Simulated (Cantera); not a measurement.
Source: NASA polynomial tables (part measured, part estimated), evaluated in Cantera. Values are per mole of reaction as written; species without (g) are pure solids or liquids, kept so even where they would boil at 1 bar.

**Question.** Between 300 and 2498 K, where is each reaction favourable under standard conditions?
- 4 HF(g) + 2 CHF3(g) + 5 Cu = C2H6(g) + 5 CuF2
- 4 Cu + 2 CF4(g) + 4 CH3(g) = 3 C2H4(g) + 4 CuF2

**Answer.** 
- 4 HF(g) + 2 CHF3(g) + 5 Cu = C2H6(g) + 5 CuF2: ΔG° is -73 kJ at 300 K and 998 kJ at 2498 K; it changes sign between 300 and 1598 K. ΔH° is 209 kJ and ΔS° -316 J/K at 2498 K.
- 4 Cu + 2 CF4(g) + 4 CH3(g) = 3 C2H4(g) + 4 CuF2: ΔG° is -580 kJ at 300 K and -17 kJ at 2498 K; it stays negative (K > 1). ΔH° is -324 kJ and ΔS° -123 J/K at 2498 K.
